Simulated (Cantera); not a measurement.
Source: NASA polynomial tables (part measured, part estimated), evaluated in Cantera. Values are per mole of reaction as written; species without (g) are pure solids or liquids, kept so even where they would boil at 1 bar. TiC: taken at fixed stoichiometry.

2 C + 2 TiCl3 = 3 Cl2(g) + 2 TiC

```tsv
T (K)	ΔH° (kJ)	ΔS° (J/K)	ΔG° (kJ)	log10 K
548	1066.7	405.4	844.5	-80.50
648	(withheld)	(withheld)	(withheld)	(withheld)
748	(withheld)	(withheld)	(withheld)	(withheld)
848	1056.2	390.2	725.3	-44.67
948	1052.2	385.8	686.5	-37.82
```

Task: Complete the blanks.

Result: 
- 648, ΔH° (kJ): 1063.4
- 648, ΔS° (J/K): 399.9
- 648, ΔG° (kJ): 804.3
- 648, log10 K: -64.83
- 748, ΔH° (kJ): 1059.9
- 748, ΔS° (J/K): 394.9
- 748, ΔG° (kJ): 764.5
- 748, log10 K: -53.39
